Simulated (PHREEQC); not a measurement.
PHREEQC input (ion-association model, wateq4f.dat):

```
SOLUTION 1
  temp 70
  units mol/kgw
  pH 7 charge
  S(6) 0.02539
  Cu(2) 0.025
  Cl 0.00026
  Na 0.00078
END
```

Output (species under 1e-10 mol/kgw left out):

```
Initial solution 1.

-----------------------------Solution composition------------------------------

	Elements           Molality       Moles

	Cl                2.600e-04   2.600e-04
	Cu(2)             2.500e-02   2.500e-02
	Na                7.800e-04   7.800e-04
	S(6)              2.539e-02   2.539e-02

----------------------------Description of solution----------------------------

                                       pH  =   4.048      Charge balance
                                       pe  =   4.000
                        Activity of water  =   0.999
                 Ionic strength (mol/kgw)  =   6.011e-02
                       Mass of water (kg)  =   1.000e+00
                 Total alkalinity (eq/kg)  =  -2.600e-04
                       Temperature (°C)  =  70.00
                  Electrical balance (eq)  =  -5.630e-11
 Percent error, 100*(Cat-|An|)/(Cat+|An|)  =  -0.00
                               Iterations  =   7
                                  Total H  = 1.110128e+02
                                  Total O  = 5.560783e+01

----------------------------Distribution of species----------------------------

                                               Log       Log       Log    mole V
   Species          Molality    Activity  Molality  Activity     Gamma  cm³/mol

   H+              1.074e-04   8.964e-05    -3.969    -4.048    -0.079      0.00
   OH-             2.194e-09   1.718e-09    -8.659    -8.765    -0.106     (0)
   H2O             5.551e+01   9.993e-01     1.744    -0.000     0.000     18.43
Cl            2.600e-04
   Cl-             2.332e-04   1.830e-04    -3.632    -3.738    -0.105     (0)
   CuCl+           2.683e-05   2.117e-05    -4.571    -4.674    -0.103     (0)
   CuCl2           3.131e-09   3.175e-09    -8.504    -8.498     0.006     (0)
Cu(2)         2.500e-02
   Cu+2            1.473e-02   6.338e-03    -1.832    -2.198    -0.366     (0)
   CuSO4           1.019e-02   1.033e-02    -1.992    -1.986     0.006     (0)
   CuCl+           2.683e-05   2.117e-05    -4.571    -4.674    -0.103     (0)
   Cu2(OH)2+2      2.658e-05   1.060e-05    -4.575    -4.975    -0.399     (0)
   CuOH+           8.955e-07   7.066e-07    -6.048    -6.151    -0.103     (0)
   Cu(OH)2         1.623e-08   1.646e-08    -7.790    -7.784     0.006     (0)
   CuCl2           3.131e-09   3.175e-09    -8.504    -8.498     0.006     (0)
Na            7.800e-04
   Na+             7.509e-04   5.986e-04    -3.124    -3.223    -0.098     (0)
   NaSO4-          2.914e-05   2.344e-05    -4.535    -4.630    -0.095     (0)
S(6)          2.539e-02
   SO4-2           1.496e-02   6.096e-03    -1.825    -2.215    -0.390     (0)
   CuSO4           1.019e-02   1.033e-02    -1.992    -1.986     0.006     (0)
   HSO4-           2.067e-04   1.643e-04    -3.685    -3.784    -0.100     (0)
   NaSO4-          2.914e-05   2.344e-05    -4.535    -4.630    -0.095     (0)

------------------------------Saturation indices-------------------------------

  Phase               SI** log IAP   log K(343 K,   1 atm)

  Antlerite        -0.91      7.38    8.29  Cu3(OH)4SO4
  Atacamite        -1.54      4.01    5.54  Cu2(OH)3Cl
  Brochantite      -2.06     13.28   15.34  Cu4(OH)6SO4
  Chalcanthite     -1.91     -4.41   -2.50  CuSO4:5H2O
  Cu(OH)2          -1.28      5.90    7.17  Cu(OH)2
  CuOCuSO4         -6.63      1.48    8.11  CuO:CuSO4
  CuSO4            -5.68     -4.41    1.27  CuSO4
  H2(g)           -16.10    -19.41   -3.32  H2
  H2O(g)           -0.50     -0.00    0.50  H2O
  Halite           -8.63     -6.96    1.67  NaCl
  Langite           0.29     13.28   12.98  Cu4(OH)6SO4:H2O
  Melanothallite  -12.22     -9.67    2.55  CuCl2
  Mirabilite       -9.37     -8.66    0.71  Na2SO4:10H2O
  O2(g)           -37.85    -40.93   -3.09  O2
  Tenorite         -0.26      5.90    6.16  CuO
  Thenardite       -8.43     -8.66   -0.23  Na2SO4

**For a gas, SI = log10(fugacity). Fugacity = pressure * phi / 1 atm.
  For ideal gases, phi = 1.
```

This is a speciation only: nothing precipitates in the calculation. Species that the database lacks are ignored. Away from 25 °C the constants follow the database's enthalpies or fits; those with neither stay at their 25 °C values. Rows of some solids may be left out of the saturation table. The pe isn't typed and stays at its default of 4, so the indices of metals, sulfur and redox gases mean little. Solids whose constants lack an enthalpy keep their 25 °C log K in the table.
